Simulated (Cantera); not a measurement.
# Reactions in the system Cl-Cs-H-O

Cantera with NASA thermochemical tables; ideal gases at 1 bar, condensed phases pure. Values are per mole of reaction as written; species without (g) are pure solids or liquids, kept so even where they would boil at 1 bar.

4 CsCl + O2(g) + 2 H2O(g) → 4 CsOH + 4 Cl(g)

```
T (K)  ΔH° (kJ)  ΔS° (J/K)  ΔG° (kJ)  log10 K  condensed phases
-----  --------  ---------  --------  -------  ----------------
573      1124.0      178.8    1021.5   -93.12  CsCl(s), CsOH(s)
623      1146.2      216.4    1011.3   -84.79  CsCl(s), CsOH(l)
673      1149.7      221.9    1000.4   -77.64  CsCl(s), CsOH(l)
723      1152.9      226.5     989.2   -71.46  CsCl(s), CsOH(l)
773      1140.7      210.0     978.3   -66.11  CsCl(s), CsOH(l)
823      1143.2      213.2     967.8   -61.42  CsCl(s), CsOH(l)
873      1145.6      216.0     957.0   -57.26  CsCl(s), CsOH(l)
923      1084.0      148.9     946.5   -53.56  CsCl(l), CsOH(l)
973      1083.5      148.4     939.1   -50.41  CsCl(l), CsOH(l)
1023     1082.9      147.8     931.7   -47.57  CsCl(l), CsOH(l)
1073     1082.2      147.2     924.3   -45.00  CsCl(l), CsOH(l)
```
